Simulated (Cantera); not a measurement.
A perfectly stirred reactor is fed with C2H6 : O2 : N2 = 0.0023 : 0.0028 : 1 (molar parts), at 500000 Pa; it is held at 1225 K, and followed from long to short residence time.

Cantera simulation using GRI-Mech 3.0 (53 species, 325 reactions); the numbers are that mechanism's predictions, not measurements.

One state of this run: x C2H6 = 0.000176; x O2 = 0.000798; x CH2CO = 4.09e-5; x HO2 = 9.70e-7; x H2O = 0.00164; x H2O2 = 1.13e-8. x: mole fraction; the columns are a selection and need not sum to one.

Q: Which value of τ (s) does it belong to?
(A) 0.0025
(B) 0.16
(C) 0.00015
(D) 0.040

A: D, 0.040
